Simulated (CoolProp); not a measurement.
A single-stage vapour-compression cycle with the fluid: evaporating at 304.15 K (dew point), condensing at 342.15 K (bubble point), superheat 0 K, subcooling 5 K, compressor efficiency 0.9, no pressure losses. The same conditions are run with several fluids, on thermodynamics alone (safety and materials aside).

Model: reference Helmholtz-energy equation of state of each fluid (acetone: Lemmon 2006; R407C: Lemmon 2003; R1233zd(E): Akasaka 2022; cyclohexane: Zhou 2014; benzene: Thol 2012; propylene: Lemmon 2013), in CoolProp. Blends and air are pseudo-pure fits.

```
fluid        cooling COP  pressure ratio  discharge temperature (K)  refrigerating effect (kJ/kg)  volumetric capacity (kJ/m³)
-----------  -----------  --------------  -------------------------  ----------------------------  ---------------------------
acetone             6.67            3.91                      357.7                           455                          426
R407C               4.63            2.77                      359.0                           120                         6280
R1233zd(E)           ___            3.10                      342.1                           147                         1290
cyclohexane         6.59            4.14                      342.2                           ___                          185
benzene             6.70            4.28                      353.1                           370                          ___
propylene            ___            2.26                      351.9                           225                         6410
```

### Question
Complete the blanks.

### Answer

- R1233zd(E), cooling COP: 6.31
- cyclohexane, refrigerating effect (kJ/kg): 324
- benzene, volumetric capacity (kJ/m³): 192
- propylene, cooling COP: 5.35

The compression ends wet for: R1233zd(E); cyclohexane.
